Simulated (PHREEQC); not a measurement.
PHREEQC input (ion-association model, phreeqc.dat):

```
SOLUTION 1
  temp 25
  units mol/kgw
  pH 7 charge
  S(6) 0.0032
  Mg 0.0032
END
```

Output (species under 1e-12 mol/kgw left out):

```
Initial solution 1.

-----------------------------Solution composition------------------------------

	Elements           Molality       Moles

	Mg                3.200e-03   3.200e-03
	S(6)              3.200e-03   3.200e-03

----------------------------Description of solution----------------------------

                                       pH  =   6.925      Charge balance
                                       pe  =   4.000
    Specific Conductance (µS/cm,  25°C)  = 584
                        Density (g/cm³)  =   0.99744
                               Volume (L)  =   1.00295
                        Activity of water  =   1.000
                 Ionic strength (mol/kgw)  =   1.012e-02
                       Mass of water (kg)  =   1.000e+00
                 Total alkalinity (eq/kg)  =   6.306e-18
                       Temperature (°C)  =  25.00
                  Electrical balance (eq)  =  -8.343e-14
 Percent error, 100*(Cat-|An|)/(Cat+|An|)  =  -0.00
                               Iterations  =   4
                                  Total H  = 1.110124e+02
                                  Total O  = 5.551902e+01

----------------------------Distribution of species----------------------------

                                               Log       Log       Log    mole V
   Species          Molality    Activity  Molality  Activity     Gamma  cm³/mol

   H+              1.303e-07   1.189e-07    -6.885    -6.925    -0.040      0.00
   OH-             9.459e-08   8.509e-08    -7.024    -7.070    -0.046     -4.03
   H2O             5.551e+01   9.999e-01     1.744    -0.000     0.000     18.07
Mg            3.200e-03
   Mg+2            2.529e-03   1.703e-03    -2.597    -2.769    -0.172    -21.61
   MgSO4           6.710e-04   6.726e-04    -3.173    -3.172     0.001      5.84
   MgOH+           5.730e-08   5.199e-08    -7.242    -7.284    -0.042     (0)
S(6)          3.200e-03
   SO4-2           2.529e-03   1.684e-03    -2.597    -2.774    -0.177     14.77
   MgSO4           6.710e-04   6.726e-04    -3.173    -3.172     0.001      5.84
   HSO4-           2.161e-08   1.948e-08    -7.665    -7.710    -0.045     40.34

------------------------------Saturation indices-------------------------------

  Phase               SI** log IAP   log K(298 K,   1 atm)

  H2(g)           -21.90    -25.00   -3.10  H2
  H2O(g)           -1.50     -0.00    1.50  H2O
  O2(g)           -39.49    -42.38   -2.89  O2

**For a gas, SI = log10(fugacity). Fugacity = pressure * phi / 1 atm.
  For ideal gases, phi = 1.
```

No solid was allowed to form. Complexes and solids missing from the database can't appear. Rows of some solids may be left out of the saturation table. The pe isn't typed and stays at its default of 4, so the indices of metals, sulfur and redox gases mean little.
